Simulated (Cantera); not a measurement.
An isothermal, constant-pressure homogeneous reactor starts with C2H4 : O2 : N2 = 0.026 : 0.0054 : 1 (molar parts), at 1198 K and 500000 Pa. Integrator tolerance rtol = 1e-08.

Model: GRI-Mech 3.0 (53 species, 325 reactions), integrated in Cantera. GRI-Mech 3.0 was tuned for natural gas; its chemistry of ethylene as a main component is partial and can be far from experiment. GRI-Mech 3.0 stops at C3 and has no aromatics, soot or wall deposition, so with more carbon than oxygen in the feed, carbon stays in small species such as C2H2 where larger ones or solid carbon would form.

```
quantity                                            before                                     after
----------------  ----------------------------------------  ----------------------------------------
x(C2H4) at 100 s   0.00530 (gas-phase equilibrium 0.00164)    0.0185 (gas-phase equilibrium 0.00484)
x(O2) at 100 s       <1e-12 (gas-phase equilibrium <1e-12)     <1e-12 (gas-phase equilibrium <1e-12)
x(CO2) at 100 s   0.000392 (gas-phase equilibrium 6.00e-9)   8.52e-5 (gas-phase equilibrium 7.23e-9)
x(CH2O) at 100 s  1.13e-9 (gas-phase equilibrium 2.43e-10)  2.84e-8 (gas-phase equilibrium 1.77e-11)
x(CH3) at 100 s    2.95e-7 (gas-phase equilibrium 2.07e-7)   5.97e-9 (gas-phase equilibrium 5.79e-9)
```

Task: Name the change that produced these shifts.
(A) temperature 1198 to 975 K
(B) temperature 1198 to 1448 K
(C) temperature 1198 to 1500 K
(D) pressure from 500000 Pa to 71000 Pa

Result: A, temperature 1198 to 975 K
